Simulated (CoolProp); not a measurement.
The fluid at 293.15 K and 3.27 MPa flows at 4 m/s in a round tube of 100 mm bore and 45 µm roughness, fully developed (64/Re and Nu = 3.66 if laminar; Colebrook and Gnielinski if turbulent). The same conditions are run with several fluids, on thermodynamics alone (safety and materials aside).

Model: reference Helmholtz-energy equation of state of each fluid (methanol: de Reuck 1993; R142b: Lemmon 2006; n-dodecane: Lemmon 2004; R236FA: Pan 2012; R134a: Tillner-Roth 1994), in CoolProp.

| fluid | Reynolds number | Darcy friction factor | pressure drop (Pa/m) | heat-transfer coefficient (W/(m² K)) | mass flow (kg/h) |
|---|---|---|---|---|---|
| methanol | 532000 | 0.0173 | 1100 | 6480 | ? |
| R142b | 1790000 | 0.0166 | ? | 6590 | 128000 |
| n-dodecane | 194000 | ? | 1120 | ? | 85000 |
| R236FA | 1730000 | 0.0166 | ? | ? | 157000 |
| R134a | 2280000 | 0.0166 | 1640 | ? | 140000 |

Q: Fill in the missing entries.

A: 
- methanol, mass flow (kg/h): 89800
- R142b, pressure drop (Pa/m): 1510
- n-dodecane, Darcy friction factor: 0.0186
- n-dodecane, heat-transfer coefficient (W/(m² K)): 2740
- R236FA, pressure drop (Pa/m): 1850
- R236FA, heat-transfer coefficient (W/(m² K)): 6550
- R134a, heat-transfer coefficient (W/(m² K)): 8060

Transport values come from each fluid's own correlations; those of R142b, R236FA, R134a are estimates that may be off by 10 % or more.
